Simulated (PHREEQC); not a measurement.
Part of a PHREEQC output (ion-association model, phreeqc.dat) (species under 1e-09 mol/kgw left out):

```
Initial solution 1.

-----------------------------Solution composition------------------------------

	Elements           Molality       Moles

	K                 2.424e-01   2.424e-01
	Si                1.200e-03   1.200e-03

----------------------------Description of solution----------------------------

                                       pH  =  13.390      Charge balance
                                       pe  =   4.000
    Specific Conductance (µS/cm,  20°C)  = 45060
                        Density (g/cm³)  =   1.01048
                               Volume (L)  =   1.00316
                        Activity of water  =   0.992
                 Ionic strength (mol/kgw)  =   2.433e-01
                       Mass of water (kg)  =   1.000e+00
                 Total alkalinity (eq/kg)  =   2.424e-01
                       Temperature (°C)  =  20.00
                  Electrical balance (eq)  =  -2.220e-16
 Percent error, 100*(Cat-|An|)/(Cat+|An|)  =  -0.00
                               Iterations  =  13
                                  Total H  = 1.112555e+02
                                  Total O  = 5.575133e+01

----------------------------Distribution of species----------------------------

                                               Log       Log       Log    mole V
   Species          Molality    Activity  Molality  Activity     Gamma  cm³/mol

   OH-             2.403e-01   1.665e-01    -0.619    -0.779    -0.159     -3.65
   H2O             5.551e+01   9.918e-01     1.744    -0.004     0.000     18.05
K             2.424e-01
   K+              2.424e-01   1.694e-01    -0.615    -0.771    -0.156      9.20
Si            1.200e-03
   H2SiO4-2        8.899e-04   2.609e-04    -3.051    -3.583    -0.533     (0)
   H3SiO4-         3.101e-04   2.187e-04    -3.509    -3.660    -0.152     28.25
   H4SiO4          6.845e-08   7.239e-08    -7.165    -7.140     0.024     52.53

------------------------------Saturation indices-------------------------------

  Phase               SI** log IAP   log K(293 K,   1 atm)

  Chalcedony       -3.52     -7.13   -3.61  SiO2
  H2(g)           -34.82    -37.91   -3.09  H2
  H2O(g)           -1.64     -0.00    1.63  H2O
  O2(g)           -15.36    -18.21   -2.85  O2
  Quartz           -3.08     -7.13   -4.06  SiO2
  SiO2(a)          -4.38     -7.13   -2.75  SiO2

**For a gas, SI = log10(fugacity). Fugacity = pressure * phi / 1 atm.
  For ideal gases, phi = 1.
```

What share of the Si does its main species hold, and what mean charge does dissolved Si carry?

H2SiO4-2 holds 74 % of the Si; over all its species the charge per Si is -1.74.

This is a speciation only: nothing precipitates in the calculation. Rows of some solids may be left out of the saturation table. The pe isn't typed and stays at its default of 4, so the indices of metals, sulfur and redox gases mean little.
